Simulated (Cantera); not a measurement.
Feed: 1 mol SiH₂Cl₂, 1.8 mol NO, at 75.0 Torr.

These are equilibrium values from Cantera (NASA tables, ideal gas, pure condensed phases), not measurements of a reactor. Candidate condensed phases: H₂O, NH₄Cl, Si, SiO₂, Si₂N₂O, Si₃N₄; 47 gas species. Mutual solubility and eutectic melting of coexisting phases are not modelled. The tables hold silica as quartz up to 1696 K and as liquid above; real silica turns to tridymite and cristobalite and melts near 1996 K. Kinetics and transport are ignored.

Over these rows the condensed part is SiO₂(β-quartz) + Si₂N₂O(s). Partial pressures as log10 of bar:

```
T (K)  1000/T (1/K)  log p SiHCl₃  log p HCl  log p N₂  log p H₂  log p SiCl₄
-----  ------------  ------------  ---------  --------  --------  -----------
848          1.1792         -6.94      -1.19     -1.51     -2.52        -2.82
948          1.0549         -6.32      -1.20     -1.51     -2.43        -2.74
1048         0.9542         -5.83      -1.20     -1.51     -2.37        -2.67
1148         0.8711         -5.42      -1.21     -1.50     -2.32        -2.62
1248         0.8013             ?      -1.22     -1.50     -2.27        -2.58
1348         0.7418         -4.80      -1.23     -1.50     -2.23        -2.55
```

Q: Fit log p(SiHCl₃) = a + b·(1000/T) to the five rows, give the apparent enthalpy, and predict the row at 1248 K.

A: Means: 1000/T = 0.9602, log p = -5.862. Sxy = -0.550970, Sxx = 0.1126025, so b = -4.89 and a = -5.862 − (-4.89)×0.9602 = -1.17.
Apparent enthalpy: −19.145 × (-4.89) = 94 kJ/mol. With the condensed phases at unit activity, 2/3 Si₂N₂O(s) + 3 HCl(g) = SiHCl₃(g) + 1/3 SiO₂(β-quartz) + 2/3 N₂(g) + H₂(g) links this pressure to the main gases: over the six rows their terms move log p by -0.42 in all, so the slope isn't that reaction's ΔH° alone. The five rows lie within 0.01 of the line.
Prediction at 1248 K: -1.17 + (-4.89)×0.8013 = -5.09. The computed value is -5.08, 0.01 from the line.
